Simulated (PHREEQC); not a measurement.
Model water analysis in mg/L, 25 °C, pH 2.86, pe 8.6:

```json
[
 {"constituent": "Na", "mg/L": "81.1"},
 {"constituent": "K", "mg/L": "5.86"},
 {"constituent": "Ca", "mg/L": "22"},
 {"constituent": "Mg", "mg/L": "28.8"},
 {"constituent": "Cl", "mg/L": "39.9"},
 {"constituent": "S(6) as SO4", "mg/L": "432"},
 {"constituent": "Pb", "mg/L": "0.154"},
 {"constituent": "N(5) as NO3", "mg/L": "0.709"},
 {"constituent": "B", "mg/L": "0.211"}
]
```

Cl is adjusted to close the charge balance.
Valence states are taken as typed.

All values are PHREEQC results (ion-association model, phreeqc.dat), not measurements.

Problem. Give the saturation index SI = log(IAP/K) of Gypsum (CaSO4:2H2O), Anglesite (PbSO4), before anything precipitates. Which could form?

Solution. Gypsum -1.61; Anglesite -1.43. All of them are undersaturated. (pH 2.86.)

A positive SI says that a solid can form, not how fast.
